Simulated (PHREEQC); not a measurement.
PHREEQC input (ion-association model, phreeqc.dat):

```
SOLUTION 1
  temp 76
  units mol/kgw
  pH 7 charge
  Cl 0.16
  N(-3) 0.16
  P 0.002
  Na 0.004
END
```

Output (species under 1e-08 mol/kgw left out):

```
Initial solution 1.

-----------------------------Solution composition------------------------------

	Elements           Molality       Moles

	Cl                1.600e-01   1.600e-01
	N(-3)             1.600e-01   1.600e-01
	Na                4.000e-03   4.000e-03
	P                 2.000e-03   2.000e-03

----------------------------Description of solution----------------------------

                                       pH  =   6.105      Charge balance
                                       pe  =   4.000
    Specific Conductance (µS/cm,  76°C)  = 45532
                        Density (g/cm³)  =   0.97724
                               Volume (L)  =   1.03234
                        Activity of water  =   0.994
                 Ionic strength (mol/kgw)  =   1.628e-01
                       Mass of water (kg)  =   1.000e+00
                 Total alkalinity (eq/kg)  =   2.000e-03
                       Temperature (°C)  =  76.00
                  Electrical balance (eq)  =   3.054e-12
 Percent error, 100*(Cat-|An|)/(Cat+|An|)  =   0.00
                               Iterations  =   7
                                  Total H  = 1.116544e+02
                                  Total O  = 5.551422e+01

----------------------------Distribution of species----------------------------

                                               Log       Log       Log    mole V
   Species          Molality    Activity  Molality  Activity     Gamma  cm³/mol

   H+              9.949e-07   7.856e-07    -6.002    -6.105    -0.103      0.00
   OH-             3.886e-07   2.722e-07    -6.411    -6.565    -0.155     -3.72
   H2O             5.551e+01   9.945e-01     1.744    -0.002     0.000     18.49
Cl            1.600e-01
   Cl-             1.600e-01   1.133e-01    -0.796    -0.946    -0.150     18.08
N(-3)         1.600e-01
   NH4+            1.584e-01   1.070e-01    -0.800    -0.971    -0.170     18.38
   NH3             1.587e-03   1.648e-03    -2.799    -2.783     0.016     24.48
Na            4.000e-03
   Na+             3.999e-03   2.941e-03    -2.398    -2.531    -0.133      0.48
   NaHPO4-         9.175e-07   6.777e-07    -6.037    -6.169    -0.132     52.25
P             2.000e-03
   H2PO4-          1.586e-03   1.171e-03    -2.800    -2.931    -0.132     32.40
   HPO4-2          4.129e-04   1.182e-04    -3.384    -3.927    -0.543      5.45
   NaHPO4-         9.175e-07   6.777e-07    -6.037    -6.169    -0.132     52.25
   H3PO4           2.193e-07   2.277e-07    -6.659    -6.643     0.016     49.01

------------------------------Saturation indices-------------------------------

  Phase               SI** log IAP   log K(349 K,   1 atm)

  H2(g)           -20.42    -23.55   -3.13  H2
  H2O(g)           -0.41     -0.00    0.40  H2O
  Halite           -5.08     -3.48    1.61  NaCl
  NH3(g)           -3.70     -2.78    0.92  NH3
  O2(g)           -28.13    -31.23   -3.10  O2

**For a gas, SI = log10(fugacity). Fugacity = pressure * phi / 1 atm.
  For ideal gases, phi = 1.
```

Precipitation was switched off in this run. Species that the database lacks are ignored. Away from 25 °C the constants follow the database's enthalpies or fits; those with neither stay at their 25 °C values. Rows of some solids may be left out of the saturation table. The pe isn't typed and stays at its default of 4, so the indices of metals, sulfur and redox gases mean little. Solids whose constants lack an enthalpy keep their 25 °C log K in the table.
